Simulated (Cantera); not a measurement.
# Equilibrium for silicon carbide growth: SiH4 + C3H8 + H2

Feed: 1 mol SiH4, 0.44 mol C3H8, a varied amount of H2, equilibrated at 0.133 bar.

Method: chemical equilibrium by Gibbs-energy minimisation in Cantera with the NASA 1993 tables (ideal gas, pure condensed phases). Candidate condensed phases: C, C6H6, C7H8, C8H18, Si, SiC; 87 gas species. Rates play no part.

### Question
Map the stable condensed phases over T = 1048, 1098, 1148, 1198, 1248, 1298, 1348, 1398, 1448, 1498 K and n(H2) in mol = 1.2, 2, 3.2, 5.1, 8.3, 13, 21, 35, 56, 90, 140, 230, 380.

### Answer
```
T in K \ n(H2) in mol
         1.2   2 3.2 5.1 8.3  13  21  35  56  90 140 230 380
   1498    A   A   A   A   A   A   A   A   A   A   A   A   A
   1448    A   A   A   A   A   A   A   A   A   A   A   A   A
   1398    A   A   A   A   A   A   A   A   A   A   A   A   A
   1348    A   A   A   A   A   A   A   A   A   A   A   A   A
   1298    A   A   A   A   A   A   A   A   A   A   A   A   B
   1248    A   A   A   A   A   A   A   A   A   A   A   B   B
   1198    A   A   A   A   A   A   A   A   A   A   A   B   B
   1148    A   A   A   A   A   A   A   A   A   A   B   B   B
   1098    A   A   A   A   A   A   A   A   A   B   B   B   B
   1048    A   A   A   A   A   A   A   A   B   B   B   B   B
```
A: C + SiC; B: SiC.
